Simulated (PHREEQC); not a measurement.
0.76 g of hydrous ferric oxide (600 m²/g; 0.2 weak and 0.005 strong sites per Fe, Dzombak-Morel constants, diffuse double layer) in 1 kg of water with 0.05 mol/kgw of an inert sodium salt and 0.0013 mol NaAsO2, at 25 °C; the pH is set by adding NaOH or the inert anion's acid. No oxygen is let in. The system is closed to CO2. Precipitation was switched off in this run.

All values are PHREEQC results (ion-association model, wateq4f.dat), not measurements.

```json
[
 {"pH": "3", "As sorbed (%)": "67.3", "surface charge σ (C/m²)": "0.183", "surface potential ψ (mV)": "134"},
 {"pH": "3.67", "As sorbed (%)": "81.8", "surface charge σ (C/m²)": "0.142", "surface potential ψ (mV)": "122"},
 {"pH": "4.33", "As sorbed (%)": "90.9", "surface charge σ (C/m²)": "0.111", "surface potential ψ (mV)": "110"},
 {"pH": "5", "As sorbed (%)": "95.7", "surface charge σ (C/m²)": "0.087", "surface potential ψ (mV)": "98"},
 {"pH": "5.67", "As sorbed (%)": "97.7", "surface charge σ (C/m²)": "0.063", "surface potential ψ (mV)": "82"},
 {"pH": "6.33", "As sorbed (%)": "98.4", "surface charge σ (C/m²)": "0.041", "surface potential ψ (mV)": "63"},
 {"pH": "7", "As sorbed (%)": "98.7", "surface charge σ (C/m²)": "0.023", "surface potential ψ (mV)": "41"},
 {"pH": "7.67", "As sorbed (%)": "98.8", "surface charge σ (C/m²)": "0.009", "surface potential ψ (mV)": "16"},
 {"pH": "8.33", "As sorbed (%)": "98.6", "surface charge σ (C/m²)": "-0.004", "surface potential ψ (mV)": "-8"},
 {"pH": "9", "As sorbed (%)": "97.8", "surface charge σ (C/m²)": "-0.018", "surface potential ψ (mV)": "-33"},
 {"pH": "9.67", "As sorbed (%)": "93.9", "surface charge σ (C/m²)": "-0.037", "surface potential ψ (mV)": "-58"},
 {"pH": "10.33", "As sorbed (%)": "81.6", "surface charge σ (C/m²)": "-0.067", "surface potential ψ (mV)": "-85"},
 {"pH": "11", "As sorbed (%)": "55.2", "surface charge σ (C/m²)": "-0.123", "surface potential ψ (mV)": "-115"}
]
```

The oxide is taken as insoluble; below pH 4 it would dissolve.
